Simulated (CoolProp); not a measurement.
A single-stage vapour-compression cycle with diethyl ether: evaporating at 297.15 K (dew point), condensing at 341.15 K (bubble point), superheat 5 K, subcooling 0 K, compressor efficiency 0.75, no pressure losses. Each further row changes one setting.

Computed with CoolProp (reference Helmholtz-energy equation of state, Thol 2014).

```tsv
case	cooling COP	pressure ratio	discharge temperature (K)	refrigerating effect (kJ/kg)	volumetric capacity (kJ/m³)
as stated	(withheld)	4.24	344.9	269	566
evaporating temperature 302.15 K	(withheld)	3.51	344.7	277	694
condensing temperature 336.15 K	4.84	3.68	(withheld)	282	592
subcooling 5 K	4.36	4.24	344.9	282	592
superheat 15 K	4.26	4.24	355.1	(withheld)	(withheld)
compressor efficiency 0.65	(withheld)	4.24	(withheld)	269	566
```

Question: Some entries are withheld; supply them.

Answer: 
- as stated, cooling COP: 4.17
- evaporating temperature 302.15 K, cooling COP: 4.90
- condensing temperature 336.15 K, discharge temperature (K): 340.6
- superheat 15 K, refrigerating effect (kJ/kg): 287
- superheat 15 K, volumetric capacity (kJ/m³): 580
- compressor efficiency 0.65, cooling COP: 3.61
- compressor efficiency 0.65, discharge temperature (K): 350.1
